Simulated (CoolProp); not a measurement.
A single-stage vapour-compression cycle with the fluid: evaporating at 327.15 K (dew point), condensing at 373.15 K (bubble point), superheat 5 K, subcooling 0 K, compressor efficiency 0.9, no pressure losses. The same conditions are run with several fluids, on thermodynamics alone (safety and materials aside).

Values from CoolProp's reference Helmholtz-energy equation of state of each fluid (R124: de Vries 1995; diethyl ether: Thol 2014; n-hexane: Thol 2019; acetone: Lemmon 2006; methanol: de Reuck 1993; chlorine: Thol 2021).

```
fluid          cooling COP  pressure ratio  discharge temperature (K)  refrigerating effect (kJ/kg)  volumetric capacity (kJ/m³)
-------------  -----------  --------------  -------------------------  ----------------------------  ---------------------------
R124                  3.96            2.77                      377.7                          70.7                         3640
diethyl ether         4.97            3.38                      373.1                           232                         1290
n-hexane              5.07            3.96                      373.2                           239                          481
acetone               5.56            3.95                      389.3                           405                          843
methanol              5.64            5.35                      440.7                          1000                          795
chlorine              4.83            2.45                      422.1                           174                         8420
```

The compression ends wet for: diethyl ether; n-hexane.
